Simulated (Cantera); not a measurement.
An adiabatic, constant-pressure homogeneous reactor starts with 7.75 % C2H4, 19.4 % O2, 72.9 % N2, equivalence ratio 1.2, at 1250 K and 1.00 atm.

Detailed kinetics in Cantera: GRI-Mech 3.0 (53 species, 325 reactions). GRI-Mech 3.0 was tuned for natural gas; its chemistry of ethylene as a main component is partial and can be far from experiment.

x: mole fraction; the columns are a selection and need not sum to one.

```json
[
 {"t (s)": "2.00e-6", "T (K)": "1250", "x C2H4": "0.0775", "x O2": "0.194", "x C2H2": "7.97e-9", "x HCO": "<1e-12", "x H": "2.65e-12", "x CO2": "<1e-12"},
 {"t (s)": "7.02e-6", "T (K)": "1250", "x C2H4": "0.0775", "x O2": "0.194", "x C2H2": "2.80e-8", "x HCO": "<1e-12", "x H": "1.05e-11", "x CO2": "<1e-12"},
 {"t (s)": "2.46e-5", "T (K)": "1250", "x C2H4": "0.0775", "x O2": "0.194", "x C2H2": "9.83e-8", "x HCO": "3.69e-12", "x H": "7.94e-11", "x CO2": "<1e-12"},
 {"t (s)": "8.65e-5", "T (K)": "1250", "x C2H4": "0.0775", "x O2": "0.194", "x C2H2": "…", "x HCO": "7.65e-10", "x H": "…", "x CO2": "1.85e-12"},
 {"t (s)": "0.000304", "T (K)": "2597", "x C2H4": "<1e-12", "x O2": "…", "x C2H2": "<1e-12", "x HCO": "…", "x H": "…", "x CO2": "…"},
 {"t (s)": "0.00107", "T (K)": "2776", "x C2H4": "<1e-12", "x O2": "0.0106", "x C2H2": "<1e-12", "x HCO": "9.12e-8", "x H": "0.0111", "x CO2": "0.0617"},
 {"t (s)": "0.00374", "T (K)": "2770", "x C2H4": "<1e-12", "x O2": "0.00965", "x C2H2": "<1e-12", "x HCO": "9.07e-8", "x H": "0.0109", "x CO2": "0.0613"},
 {"t (s)": "0.0131", "T (K)": "2770", "x C2H4": "<1e-12", "x O2": "0.00956", "x C2H2": "<1e-12", "x HCO": "9.07e-8", "x H": "0.0108", "x CO2": "0.0612"},
 {"t (s)": "0.0461", "T (K)": "2770", "x C2H4": "<1e-12", "x O2": "0.00956", "x C2H2": "<1e-12", "x HCO": "9.07e-8", "x H": "0.0108", "x CO2": "0.0612"},
 {"t (s)": "0.162", "T (K)": "2770", "x C2H4": "<1e-12", "x O2": "0.00956", "x C2H2": "<1e-12", "x HCO": "9.07e-8", "x H": "0.0108", "x CO2": "0.0612"},
 {"t (s)": "0.568", "T (K)": "2770", "x C2H4": "<1e-12", "x O2": "0.00956", "x C2H2": "<1e-12", "x HCO": "9.07e-8", "x H": "0.0108", "x CO2": "0.0612"},
 {"t (s)": "1.99", "T (K)": "2770", "x C2H4": "<1e-12", "x O2": "0.00956", "x C2H2": "<1e-12", "x HCO": "9.07e-8", "x H": "0.0108", "x CO2": "0.0612"},
 {"t (s)": "7.00", "T (K)": "2770", "x C2H4": "<1e-12", "x O2": "0.00956", "x C2H2": "<1e-12", "x HCO": "9.07e-8", "x H": "0.0108", "x CO2": "0.0612"}
]
```

Task: Some entries are withheld; supply them.

Result: 
- 8.65e-5, x C2H2: 3.55e-7
- 8.65e-5, x H: 1.64e-8
- 0.000304, x O2: 0.0159
- 0.000304, x HCO: 1.40e-7
- 0.000304, x H: 0.0198
- 0.000304, x CO2: 0.0547
